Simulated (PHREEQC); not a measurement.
Part of a PHREEQC output (ion-association model, wateq4f.dat) (species under 1e-09 mol/kgw left out):

```
Initial solution 1.

-----------------------------Solution composition------------------------------

	Elements           Molality       Moles

	F                 2.170e-02   2.170e-02
	Tma               1.700e-02   1.700e-02

----------------------------Description of solution----------------------------

                                       pH  =   3.879      Charge balance
                                       pe  =   4.000
                        Activity of water  =   0.999
                 Ionic strength (mol/kgw)  =   1.715e-02
                       Mass of water (kg)  =   1.000e+00
                 Total alkalinity (eq/kg)  =  -4.700e-03
                       Temperature (°C)  =  45.00
                  Electrical balance (eq)  =  -1.550e-12
 Percent error, 100*(Cat-|An|)/(Cat+|An|)  =  -0.00
                               Iterations  =   8
                                  Total H  = 1.110171e+02
                                  Total O  = 5.550622e+01

----------------------------Distribution of species----------------------------

                                               Log       Log       Log    mole V
   Species          Molality    Activity  Molality  Activity     Gamma  cm³/mol

   H+              1.481e-04   1.320e-04    -3.830    -3.879    -0.050      0.00
   H2O             5.551e+01   9.993e-01     1.744    -0.000     0.000     18.19
F             2.170e-02
   F-              1.684e-02   1.467e-02    -1.774    -1.834    -0.060     (0)
   HF              4.204e-03   4.221e-03    -2.376    -2.375     0.002     (0)
   HF2-            3.041e-04   2.648e-04    -3.517    -3.577    -0.060     (0)
   H2F2            2.188e-05   2.197e-05    -4.660    -4.658     0.002     (0)
Tma           1.700e-02
   Tma+            1.700e-02   1.484e-02    -1.770    -1.829    -0.059     (0)

------------------------------Saturation indices-------------------------------

  Phase               SI** log IAP   log K(318 K,   1 atm)

  H2(g)           -15.76    -18.99   -3.23  H2
  H2O(g)           -1.03     -0.00    1.03  H2O
  O2(g)           -45.34    -48.35   -3.01  O2

**For a gas, SI = log10(fugacity). Fugacity = pressure * phi / 1 atm.
  For ideal gases, phi = 1.
```

Q: What share of the F does its main species hold, and what mean charge does dissolved F carry?

A: F- holds 78 % of the F; over all its species the charge per F is -0.79.

No solid was allowed to form. (CH3)4N+ isn't in the database: it is added as a free cation with an ion size of 4 Å. Away from 25 °C the constants follow the database's enthalpies or fits; those with neither stay at their 25 °C values. Rows of some solids may be left out of the saturation table. The pe isn't typed and stays at its default of 4, so the indices of metals, sulfur and redox gases mean little. Solids whose constants lack an enthalpy keep their 25 °C log K in the table.
